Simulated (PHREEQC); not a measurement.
Part of a PHREEQC output (ion-association model, phreeqc.dat) (species under 1e-09 mol/kgw left out):

```
Initial solution 1.

-----------------------------Solution composition------------------------------

	Elements           Molality       Moles

	F                 1.556e-01   1.556e-01
	N(-3)             7.600e-02   7.600e-02
	P                 3.400e-05   3.400e-05
	S(6)              2.700e-04   2.700e-04
	Si                6.000e-04   6.000e-04

----------------------------Description of solution----------------------------

                                       pH  =   3.051      Charge balance
                                       pe  =   4.000
    Specific Conductance (µS/cm,  25°C)  = 7952
                        Density (g/cm³)  =   0.99904
                               Volume (L)  =   1.00541
                        Activity of water  =   0.996
                 Ionic strength (mol/kgw)  =   7.778e-02
                       Mass of water (kg)  =   1.000e+00
                 Total alkalinity (eq/kg)  =  -8.017e-02
                       Temperature (°C)  =  25.00
                  Electrical balance (eq)  =  -1.720e-12
 Percent error, 100*(Cat-|An|)/(Cat+|An|)  =  -0.00
                               Iterations  =  18
                                  Total H  = 1.113943e+02
                                  Total O  = 5.550743e+01

----------------------------Distribution of species----------------------------

                                               Log       Log       Log    mole V
   Species          Molality    Activity  Molality  Activity     Gamma  cm³/mol

   H+              1.065e-03   8.899e-04    -2.973    -3.051    -0.078      0.00
   H2O             5.551e+01   9.963e-01     1.744    -0.002     0.000     18.07
F             1.556e-01
   HF              6.220e-02   6.333e-02    -1.206    -1.198     0.008     12.50
   F-              6.081e-02   4.745e-02    -1.216    -1.324    -0.108     -1.08
   HF2-            1.449e-02   1.153e-02    -1.839    -1.938    -0.099     22.29
   SiF6-2          6.000e-04   2.443e-04    -3.222    -3.612    -0.390     43.50
N(-3)         7.600e-02
   NH4+            7.593e-02   5.817e-02    -1.120    -1.235    -0.116     18.15
   NH4SO4-         7.216e-05   5.741e-05    -4.142    -4.241    -0.099     38.03
   NH3             3.659e-08   3.725e-08    -7.437    -7.429     0.008     24.42
P             3.400e-05
   H2PO4-          3.081e-05   2.475e-05    -4.511    -4.606    -0.095     33.53
   H3PO4           3.185e-06   3.242e-06    -5.497    -5.489     0.008     47.41
   HPO4-2          4.241e-09   1.727e-09    -8.373    -8.763    -0.390      7.64
S(6)          2.700e-04
   SO4-2           1.895e-04   7.661e-05    -3.722    -4.116    -0.393     15.45
   NH4SO4-         7.216e-05   5.741e-05    -4.142    -4.241    -0.099     38.03
   HSO4-           8.331e-06   6.628e-06    -5.079    -5.179    -0.099     40.50
Si            6.000e-04
   SiF6-2          6.000e-04   2.443e-04    -3.222    -3.612    -0.390     43.50

------------------------------Saturation indices-------------------------------

  Phase               SI** log IAP   log K(298 K,   1 atm)

  Chalcedony      -10.10    -13.65   -3.55  SiO2
  H2(g)           -14.15    -17.25   -3.10  H2
  H2O(g)           -1.50     -0.00    1.50  H2O
  NH3(g)           -9.23     -7.43    1.80  NH3
  O2(g)           -54.99    -57.88   -2.89  O2
  Quartz           -9.67    -13.65   -3.98  SiO2
  SiO2(a)         -10.94    -13.65   -2.71  SiO2

**For a gas, SI = log10(fugacity). Fugacity = pressure * phi / 1 atm.
  For ideal gases, phi = 1.
```

### Question
What share of the F does its main species hold, and what mean charge does dissolved F carry?

### Answer
HF holds 40 % of the F; over all its species the charge per F is -0.49.

This is a speciation only: nothing precipitates in the calculation. SiF6-2 is the database's only silicon fluoride. Rows of some solids may be left out of the saturation table. The pe isn't typed and stays at its default of 4, so the indices of metals, sulfur and redox gases mean little. The printed conductance leaves out ions that have no diffusion coefficient in the database.
